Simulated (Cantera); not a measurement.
**Ignition delay**

Mixture: C2H4 : O2 : N2 = 1 : 5.17 : 19.4 (molar parts), equivalence ratio 0.58, at 1000000 Pa, adiabatic and at constant pressure. Ignition delay is the time to a rise of 400 K.

Model: GRI-Mech 3.0 (53 species, 325 reactions), integrated in Cantera. GRI-Mech 3.0 was tuned for natural gas; its chemistry of ethylene as a main component is partial and can be far from experiment.

```tsv
T0 (K)	delay (ms)
1250	0.300
1300	0.103
1350	0.0384
1400	0.0175
1450	0.0101
1500	0.00679
1550	0.00495
1600	0.00381
1650	0.00304
```

| Item | Value |
|---|---|
| apparent activation energy between 1550 and 1650 K | 100 kJ/mol |
